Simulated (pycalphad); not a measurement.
Invariant reactions of Al-Sn

Computed with pycalphad from the COST 507 light-alloy database (1999), at 1 atm. The database dates from 1999; later assessments differ in places, in temperatures and in the compounds included.

```tsv
type	reaction on cooling	T (°C)	Sn in phase 1 (at.%)	Sn in phase 2 (at.%)	Sn in phase 3 (at.%)
eutectic	liquid → fcc + bct (Sn)	229.2	<0.01	98.0	99.0
```

Phases 1 to 3 are ordered by rising Sn content. The map covers 77 °C to 1327 °C; reactions that its mapper missed or could not classify are not listed.
